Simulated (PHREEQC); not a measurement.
Silver or lead bath: an equilibrium model

Make-up at 55 °C: 0.24 mol AgNO3 and 0.00028 mol KBr per kg of water. Closed to the air; pH follows from the charge balance.

Computed with PHREEQC (ion-association model, wateq4f.dat).

Task: Give the saturation index SI = log(IAP/K) of Ag2O (Ag2O), Bromyrite (AgBr), before anything precipitates. Which could form?

Result: Ag2O -0.75; Bromyrite +3.15. Supersaturated: Bromyrite. (pH 6.35.)

Constants without temperature data keep their 25 °C values here.

A positive SI says that a solid can form, not how fast.
